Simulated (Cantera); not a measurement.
Feed: 1 mol CCl4, 0.052 mol H2, equilibrated at 1848.15 K and 33.0 mbar.

Cantera equilibrium calculation (NASA polynomials, part measured and part estimated; ideal gas, pure solids and liquids). Candidate condensed phases: C, C6H6, C7H8, C8H18; 91 gas species. The numbers say what is thermodynamically allowed, not how fast it happens.

Base state: Cl 0.825, Cl2 0.145, HCl 0.0298, C2Cl2 3.33e-5 (mole fractions); condensed: C(graphite).

Q: What changes in the equilibrium state with this change: CCl4 replaced by C2F6?

A: 
```csv
species,before,after
CF4,0,0.915
HF,0,0.0652
CF2,0,0.0150
Cl,0.825,0
Cl2,0.145,0
HCl,0.0298,0
F,0,0.00298
CF3,0,0.00210
C2Cl2,3.33e-5,0
"C(graphite), mol",1.000,0.514
```
The feed counts by its element totals alone. Gases not in the tables: C2F6 and larger saturated fluorocarbons.
